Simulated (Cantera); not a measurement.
Input: 1 mol Si3N4, a varied amount of N2O, 24 mol H2, equilibrated at 2300 Pa.

Cantera equilibrium calculation (NASA polynomials, part measured and part estimated; ideal gas, pure solids and liquids). Candidate condensed phases: H2O, Si, SiO2, Si2N2O, Si3N4; 35 gas species. Mutual solubility and eutectic melting of coexisting phases are not modelled. The tables hold silica as quartz up to 1696 K and as liquid above; real silica turns to tridymite and cristobalite and melts near 1996 K. The numbers say what is thermodynamically allowed, not how fast it happens.

Question: What condenses at these points (T in K, n(N2O) in mol): (1698, 1.3); (1723, 0.76); (1673, 2.4); (1923, 0.25); (1623, 0.14); (1823, 0.14); (1898, 0.76); (1723, 2.4)?

Answer: 
```
T (K)  n(N2O) in mol     condensed phases  Si condensed (%)
-----  -------------  -------------------  ----------------
1698             1.3       Si2N2O + Si3N4              97.8
1723            0.76          Si + Si2N2O              95.5
1673             2.4        SiO2 + Si2N2O              58.8
1923            0.25                   Si              90.8
1623            0.14  Si + Si2N2O + Si3N4              99.5
1823            0.14                   Si              95.1
1898            0.76                   Si              74.0
1723             2.4               Si2N2O              40.1
```
